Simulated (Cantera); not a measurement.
**Premixed flame**

A freely propagating, adiabatic, planar premixed flame of 7.19 % CH₄, 3.24 % H₂, 18.8 % O₂, 70.7 % N₂, unburnt at 550 K and 1.00 bar; mixture-averaged transport, grid criteria slope 0.08 and curve 0.16, no radiation.

Detailed kinetics in Cantera: GRI-Mech 3.0 (53 species, 325 reactions). Burning velocities carry a grid error of a few per cent, more on coarse grids.

```
z (mm)   T (K)  u (m/s)     x CH₄     x H₂    x O₂     x HO₂    x CH₂O   x H₂O₂
-------  -----  -------  --------  -------  ------  --------  --------  -------
-0.996     550     1.23    0.0719   0.0321   0.188   1.02e-7   5.07e-8  1.09e-8
-0.664     551     1.23    0.0719   0.0316   0.188   1.33e-6   8.83e-7  1.43e-7
-0.498     556     1.24    0.0717   0.0308   0.188   6.77e-6   5.43e-6  7.22e-7
-0.332     591     1.32    0.0700   0.0293   0.187   4.96e-5   5.29e-5  4.80e-6
-0.166     889     1.99    0.0545   0.0263   0.165  0.000167  0.000506  1.63e-5
-0.0830   1264     2.85    0.0325   0.0243   0.131  0.000188  0.000859  1.15e-5
0         1643     3.73   0.00882   0.0202  0.0862  0.000142  0.000668  1.50e-6
0.0830    1811     4.11  0.000794   0.0138  0.0580   3.20e-5  0.000124  5.54e-7
0.166     1865     4.22   3.82e-5   0.0106  0.0477   1.40e-5   7.43e-6  4.64e-7
0.332     1929     4.34   1.44e-7  0.00934  0.0418   1.03e-5   3.18e-8  3.78e-7
0.664     2009     4.50     <1e-8  0.00817  0.0382   7.41e-6     <1e-8  2.76e-7
1.33      2094     4.66     <1e-8  0.00610  0.0355   4.87e-6     <1e-8  1.96e-7
2.66      2166     4.80     <1e-8  0.00398  0.0331   3.18e-6     <1e-8  1.44e-7
```
x: mole fraction of selected species; z is measured from the peak of heat release.

```json
{
 "laminar_burning_velocity": "123 cm/s",
 "thermal_thickness": "0.332 mm",
 "peak x(HO₂)": "0.000197",
 "peak x(CH₂O)": "0.000892",
 "peak x(H₂O₂)": "1.64e-5",
 "grid_points": "142"
}
```
